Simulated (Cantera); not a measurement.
Cantera run:

```python
import numpy as np
import cantera as ct

gas_names = """
    C CN CO CO2 C2 CCN CNC C2N2 C2O C3 C3O2 C4 C4N2 C5 N NCO NO NO2 NO3 N2 N2O O O2 O3 Si SiC SiC2 SiN
    SiO SiO2 Si2 Si2C Si2N Si3
""".split()
cond_names = """
    C(gr) Si(cr) Si(L) SiC(b) SiO2(Lqz) SiO2(hqz) SiO2(L) Si2N2O(s) Si3N4(a)
""".split()


def load(file, names, dense=False):
    # The tables refer to 1 bar. Condensed volumes are neglected.
    table = {s.name: s for s in ct.Species.list_from_file(file)}
    out = []
    for n in names:
        d = dict(table[n].input_data)
        d["thermo"] = dict(d["thermo"], **{"reference-pressure": 1e5})
        if dense:
            d["equation-of-state"] = {"model": "constant-volume", "density": "1e6 g/cm^3"}
        out.append(ct.Species.from_dict(d))
    return out


gas = ct.Solution(thermo="ideal-gas", species=load("nasa_gas.yaml", gas_names))
cond = {s.name: ct.Solution(thermo="fixed-stoichiometry", species=[s], name=s.name)
        for s in load("nasa_condensed.yaml", cond_names, dense=True)}
atoms = {
    'Si': {'Si': 1},
    'CO2': {'C': 1, 'O': 2},
    'N2': {'N': 2},
}
top_T = {'C(gr)': 4500, 'SiC(b)': 3050, 'Si2N2O(s)': 2100, 'Si3N4(a)': 2400}  # K; cautious upper limits of use, not melting points


def equilibrate(T, P, feed):
    n = {}
    for name, mol in feed.items():
        for a, k in atoms[name].items():
            n[a] = n.get(a, 0.0) + k * mol
    gas.TPX = T, P, n
    mass = sum(n.values()) * gas.mean_molecular_weight
    gas.equilibrate("TP")
    valid = [c for c in cond.values() if c.min_temp <= T <= top_T.get(c.name, c.max_temp)]
    mix = ct.Mixture([(gas, mass / gas.mean_molecular_weight)] + [(c, 0.0) for c in valid])
    mix.T, mix.P = T, P
    mix.equilibrate("TP", solver="vcs", rtol=1e-11, max_steps=5000)
    return mix


results = []
P = 660000  # Pa
for T in [1098, 1148, 1198, 1248, 1298, 1348, 1398, 1448, 1498]:
    for m in [5.3, 7.9, 12, 18, 27, 41, 62, 93, 140]:
        feed = {'Si': 1, 'CO2': 0.83, 'N2': m}  # mol
        mix = equilibrate(T, P, feed)
        results.append((T, P, feed, dict(zip(mix.species_names, mix.species_moles))))

for T, P, feed, n in results:
    print(f"{T:7g} {feed['N2']:10.4g}  " + (" + ".join(c for c in cond_names if n.get(c, 0) > 1e-12) or "gas only"))
```

It prints:

```
   1098        5.3  C(gr) + SiO2(hqz) + Si2N2O(s)
   1098        7.9  C(gr) + SiO2(hqz) + Si2N2O(s)
   1098         12  C(gr) + SiO2(hqz) + Si2N2O(s)
   1098         18  C(gr) + SiO2(hqz) + Si2N2O(s)
   1098         27  C(gr) + SiO2(hqz) + Si2N2O(s)
   1098         41  C(gr) + SiO2(hqz) + Si2N2O(s)
   1098         62  C(gr) + SiO2(hqz) + Si2N2O(s)
   1098         93  C(gr) + SiO2(hqz) + Si2N2O(s)
   1098        140  C(gr) + SiO2(hqz) + Si2N2O(s)
   1148        5.3  C(gr) + SiO2(hqz) + Si2N2O(s)
   1148        7.9  C(gr) + SiO2(hqz) + Si2N2O(s)
   1148         12  C(gr) + SiO2(hqz) + Si2N2O(s)
   1148         18  C(gr) + SiO2(hqz) + Si2N2O(s)
   1148         27  C(gr) + SiO2(hqz) + Si2N2O(s)
   1148         41  C(gr) + SiO2(hqz) + Si2N2O(s)
   1148         62  C(gr) + SiO2(hqz) + Si2N2O(s)
   1148         93  C(gr) + SiO2(hqz) + Si2N2O(s)
   1148        140  C(gr) + SiO2(hqz) + Si2N2O(s)
   1198        5.3  C(gr) + SiO2(hqz) + Si2N2O(s)
   1198        7.9  C(gr) + SiO2(hqz) + Si2N2O(s)
   1198         12  C(gr) + SiO2(hqz) + Si2N2O(s)
   1198         18  C(gr) + SiO2(hqz) + Si2N2O(s)
   1198         27  C(gr) + SiO2(hqz) + Si2N2O(s)
   1198         41  C(gr) + SiO2(hqz) + Si2N2O(s)
   1198         62  C(gr) + SiO2(hqz) + Si2N2O(s)
   1198         93  C(gr) + SiO2(hqz) + Si2N2O(s)
   1198        140  C(gr) + SiO2(hqz) + Si2N2O(s)
   1248        5.3  C(gr) + SiO2(hqz) + Si2N2O(s)
   1248        7.9  C(gr) + SiO2(hqz) + Si2N2O(s)
   1248         12  C(gr) + SiO2(hqz) + Si2N2O(s)
   1248         18  C(gr) + SiO2(hqz) + Si2N2O(s)
   1248         27  C(gr) + SiO2(hqz) + Si2N2O(s)
   1248         41  C(gr) + SiO2(hqz) + Si2N2O(s)
   1248         62  C(gr) + SiO2(hqz) + Si2N2O(s)
   1248         93  C(gr) + SiO2(hqz) + Si2N2O(s)
   1248        140  SiO2(hqz) + Si2N2O(s)
   1298        5.3  C(gr) + SiO2(hqz) + Si2N2O(s)
   1298        7.9  C(gr) + SiO2(hqz) + Si2N2O(s)
   1298         12  C(gr) + SiO2(hqz) + Si2N2O(s)
   1298         18  C(gr) + SiO2(hqz) + Si2N2O(s)
   1298         27  C(gr) + SiO2(hqz) + Si2N2O(s)
   1298         41  C(gr) + SiO2(hqz) + Si2N2O(s)
   1298         62  SiO2(hqz) + Si2N2O(s)
   1298         93  SiO2(hqz) + Si2N2O(s)
   1298        140  SiO2(hqz) + Si2N2O(s)
   1348        5.3  C(gr) + SiO2(hqz) + Si2N2O(s)
   1348        7.9  C(gr) + SiO2(hqz) + Si2N2O(s)
   1348         12  C(gr) + SiO2(hqz) + Si2N2O(s)
   1348         18  C(gr) + SiO2(hqz) + Si2N2O(s)
   1348         27  C(gr) + SiO2(hqz) + Si2N2O(s)
   1348         41  SiO2(hqz) + Si2N2O(s)
   1348         62  SiO2(hqz) + Si2N2O(s)
   1348         93  SiO2(hqz) + Si2N2O(s)
   1348        140  SiO2(hqz) + Si2N2O(s)
   1398        5.3  C(gr) + SiO2(hqz) + Si2N2O(s)
   1398        7.9  C(gr) + SiO2(hqz) + Si2N2O(s)
   1398         12  C(gr) + SiO2(hqz) + Si2N2O(s)
   1398         18  SiO2(hqz) + Si2N2O(s)
   1398         27  SiO2(hqz) + Si2N2O(s)
   1398         41  SiO2(hqz) + Si2N2O(s)
   1398         62  SiO2(hqz) + Si2N2O(s)
   1398         93  SiO2(hqz) + Si2N2O(s)
   1398        140  SiO2(hqz) + Si2N2O(s)
   1448        5.3  C(gr) + SiO2(hqz) + Si2N2O(s)
   1448        7.9  C(gr) + SiO2(hqz) + Si2N2O(s)
   1448         12  SiO2(hqz) + Si2N2O(s)
   1448         18  SiO2(hqz) + Si2N2O(s)
   1448         27  SiO2(hqz) + Si2N2O(s)
   1448         41  SiO2(hqz) + Si2N2O(s)
   1448         62  SiO2(hqz) + Si2N2O(s)
   1448         93  SiO2(hqz) + Si2N2O(s)
   1448        140  SiO2(hqz) + Si2N2O(s)
   1498        5.3  C(gr) + SiO2(hqz) + Si2N2O(s)
   1498        7.9  SiO2(hqz) + Si2N2O(s)
   1498         12  SiO2(hqz) + Si2N2O(s)
   1498         18  SiO2(hqz) + Si2N2O(s)
   1498         27  SiO2(hqz) + Si2N2O(s)
   1498         41  SiO2(hqz) + Si2N2O(s)
   1498         62  SiO2(hqz) + Si2N2O(s)
   1498         93  SiO2(hqz) + Si2N2O(s)
   1498        140  SiO2(hqz) + Si2N2O(s)
```

Equilibrium computed with Cantera from the NASA thermochemical tables; the gas is ideal and each condensed phase is pure. N2 is the only nitrogen source here; it is nearly inert below about 1500 K, so the nitride shown seldom forms there in practice. Mutual solubility and eutectic melting of coexisting phases are not modelled. The tables hold silica as quartz up to 1696 K and as liquid above; real silica turns to tridymite and cristobalite and melts near 1996 K.
